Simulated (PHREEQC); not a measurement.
0.06 mol of Quartz (SiO2) reacts with 1 kg of water at 10 °C by the database's rate law, with 0.37 m² per mol, salt factor 1. O2 is buffered at 0.21 atm. No CO2 enters from the air. Nothing may precipitate in this run.

Base run: PHREEQC, ion-association model, phreeqc.dat. Each further column changes one thing. The table gives dissolved Si (mol/kgw).

```json
[
 {"time (s)": "2500000", "base": "1.65e-10", "surface area ten times larger": "1.65e-9", "temperature from 10 to 25 °C": "1.13e-9"},
 {"time (s)": "7500000", "base": "4.95e-10", "surface area ten times larger": "4.94e-9", "temperature from 10 to 25 °C": "3.38e-9"},
 {"time (s)": "1.00e7", "base": "6.59e-10", "surface area ten times larger": "6.59e-9", "temperature from 10 to 25 °C": "4.51e-9"},
 {"time (s)": "1.50e7", "base": "9.89e-10", "surface area ten times larger": "9.89e-9", "temperature from 10 to 25 °C": "6.77e-9"},
 {"time (s)": "2.00e7", "base": "1.32e-9", "surface area ten times larger": "1.32e-8", "temperature from 10 to 25 °C": "9.02e-9"},
 {"time (s)": "2.25e7", "base": "1.48e-9", "surface area ten times larger": "1.48e-8", "temperature from 10 to 25 °C": "1.01e-8"},
 {"time (s)": "2.75e7", "base": "1.81e-9", "surface area ten times larger": "1.81e-8", "temperature from 10 to 25 °C": "1.24e-8"},
 {"time (s)": "3.25e7", "base": "2.14e-9", "surface area ten times larger": "2.14e-8", "temperature from 10 to 25 °C": "1.47e-8"},
 {"time (s)": "3.50e7", "base": "2.31e-9", "surface area ten times larger": "2.31e-8", "temperature from 10 to 25 °C": "1.58e-8"},
 {"time (s)": "4.00e7", "base": "2.64e-9", "surface area ten times larger": "2.64e-8", "temperature from 10 to 25 °C": "1.80e-8"}
]
```

Away from 25 °C the constants follow the database's enthalpies or fits; those with neither stay at their 25 °C values.
